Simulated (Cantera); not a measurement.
What does this Cantera script print?

```python
import numpy as np
import cantera as ct

gas_names = """
    B3O3F3 N2 NF3 B2O3
""".split()
cond_names = """
    B(b) B(L)
""".split()


# ... load() reads the species with a 1 bar reference pressure and builds the phases ...
species = {s.name: s for s in load("nasa_gas.yaml", gas_names) + load("nasa_condensed.yaml", cond_names)}
# Each term lists the table entries of one substance; the one whose range holds T is used.
reactions = {
    '2 B3O3F3(g) + N2(g) = 2 NF3(g) + 2 B2O3(g) + 2 B':
        [(-2, ['B3O3F3']), (-1, ['N2']), (2, ['NF3']), (2, ['B2O3']), (2, ['B(b)', 'B(L)'])],
}


def pick(names, T):
    return next(species[n] for n in names if species[n].thermo.min_temp <= T <= species[n].thermo.max_temp)


results = []
for label, terms in reactions.items():
    print(label)
    print("     T/K   dH/kJ  dS/(J/K)   dG/kJ   log10 K")
    for T in [1150, 1250, 1350, 1450, 1550, 1650, 1750, 1850, 1950]:
        used = [(nu, pick(names, T)) for nu, names in terms]
        dH = sum(nu * s.thermo.h(T) for nu, s in used) / 1e6
        dS = sum(nu * s.thermo.s(T) for nu, s in used) / 1e3
        dG = dH - T * dS / 1e3
        logK = -dG * 1e6 / (ct.gas_constant * T * np.log(10))
        results.append((label, T, dH, dS, dG, logK, [s.name for _, s in used]))
        print(f"{T:8g} {dH:8.1f} {dS:8.1f} {dG:8.1f} {logK:8.2f}")
```

Result:

```
2 B3O3F3(g) + N2(g) = 2 NF3(g) + 2 B2O3(g) + 2 B
     T/K   dH/kJ  dS/(J/K)   dG/kJ   log10 K
    1150   2792.9    223.3   2536.2  -115.19
    1250   2792.3    222.8   2513.9  -105.05
    1350   2791.8    222.3   2491.6   -96.40
    1450   2791.3    222.0   2469.4   -88.96
    1550   2790.8    221.7   2447.2   -82.47
    1650   2790.4    221.4   2425.1   -76.77
    1750   2790.0    221.2   2402.9   -71.72
    1850   2789.7    221.0   2380.8   -67.22
    1950   2789.5    220.9   2358.7   -63.18
```

Standard-state values (1 bar) from the NASA 1993 polynomials, evaluated with Cantera. Condensed species are held in their standard states even where they would react or evaporate.
